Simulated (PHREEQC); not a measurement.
A solution holds 0.0153 mol Al2(SO4)3 per kg of water, at 55 °C. Closed to the air; pH follows from the charge balance.

Equilibrium calculation in PHREEQC: ion-association model, wateq4f.dat.

**Question.** Give the saturation index SI = log(IAP/K) of Al(OH)3(a) (Al(OH)3), Gibbsite (Al(OH)3), Boehmite (AlOOH), before anything precipitates. Which could form?

**Answer.** Al(OH)3(a) -1.22; Gibbsite +1.22; Boehmite +1.11. Supersaturated: Gibbsite, Boehmite. (pH 3.66.)

Constants without temperature data keep their 25 °C values here.
